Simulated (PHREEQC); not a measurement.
PHREEQC input (ion-association model, phreeqc.dat):

```
SOLUTION 1
  temp 10
  units mmol/kgw
  pH 7 charge
  C(4) 0.24
END
```

Output (species under 1e-08 mol/kgw left out):

```
Initial solution 1.

-----------------------------Solution composition------------------------------

	Elements           Molality       Moles

	C(4)              2.400e-04   2.400e-04

----------------------------Description of solution----------------------------

                                       pH  =   5.050      Charge balance
                                       pe  =   4.000
    Specific Conductance (µS/cm,  10°C)  = 2
                        Density (g/cm³)  =   0.99970
                               Volume (L)  =   1.00031
                        Activity of water  =   1.000
                 Ionic strength (mol/kgw)  =   8.947e-06
                       Mass of water (kg)  =   1.000e+00
                 Total alkalinity (eq/kg)  =   5.353e-16
                       Total CO2 (mol/kg)  =   2.400e-04
                       Temperature (°C)  =  10.00
                  Electrical balance (eq)  =  -5.353e-16
 Percent error, 100*(Cat-|An|)/(Cat+|An|)  =  -0.00
                               Iterations  =   7
                                  Total H  = 1.110125e+02
                                  Total O  = 5.550671e+01

----------------------------Distribution of species----------------------------

                                               Log       Log       Log    mole V
   Species          Molality    Activity  Molality  Activity     Gamma  cm³/mol

   H+              8.947e-06   8.917e-06    -5.048    -5.050    -0.001      0.00
   H2O             5.551e+01   1.000e+00     1.744    -0.000     0.000     18.02
C(4)          2.400e-04
   CO2             2.311e-04   2.311e-04    -3.636    -3.636     0.000     33.66
   HCO3-           8.946e-06   8.916e-06    -5.048    -5.050    -0.001     23.12

------------------------------Saturation indices-------------------------------

  Phase               SI** log IAP   log K(283 K,   1 atm)

  CO2(g)           -2.37     -3.64   -1.27  CO2
  H2(g)           -18.13    -21.18   -3.05  H2
  H2O(g)           -1.91     -0.00    1.91  H2O
  O2(g)           -52.35    -55.11   -2.77  O2

**For a gas, SI = log10(fugacity). Fugacity = pressure * phi / 1 atm.
  For ideal gases, phi = 1.
```

This is a speciation only: nothing precipitates in the calculation. Complexes and solids missing from the database can't appear. At this temperature some constants are extrapolated from 25 °C, and those without enthalpy data are left unchanged. Rows of some solids may be left out of the saturation table. The pe isn't typed and stays at its default of 4, so the indices of metals, sulfur and redox gases mean little. Solids whose constants lack an enthalpy keep their 25 °C log K in the table.
